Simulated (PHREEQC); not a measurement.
Predominance of Mn at 25 °C: total Mn 0.0007 mol/kgw, Cl 0.00057, in an inert sodium salt; pH is set by adding NaOH or an inert acid, and the ionic strength runs from 0.0065 to 0.41 mol/kgw over the map. No CO2 enters from the air. The second axis is log10 of total C(4) in mol/kgw; Mn is present as Mn(2), closed to oxygen. The run lets Rhodochrosite, Pyrochroite precipitate or redissolve, and no other solid.  Each point names the form that holds most of the Mn.

The numbers come from PHREEQC with the ion-association model, wateq4f.dat.

```
log total C(4) | pH from 2 to 12 in steps of 0.83
    -1 | aaaabbbbbbbbb
 -1.42 | aaaaabbbbbbbb
 -1.83 | aaaaabbbbbbbc
 -2.25 | aaaaabbbbbbbc
 -2.67 | aaaaabbbbbbbc
 -3.08 | aaaaaabbbbbbc
  -3.5 | aaaaaaaaabccc
 -3.92 | aaaaaaaaacccc
 -4.33 | aaaaaaaaacccc
 -4.75 | aaaaaaaaacccc
 -5.17 | aaaaaaaaacccc
 -5.58 | aaaaaaaaacccc
    -6 | aaaaaaaaacccc
```

Key: a = Mn+2, b = Rhodochrosite (solid), c = Pyrochroite (solid).

Phases and species missing from the database can't appear, and slow reactions may keep a real system off this map.
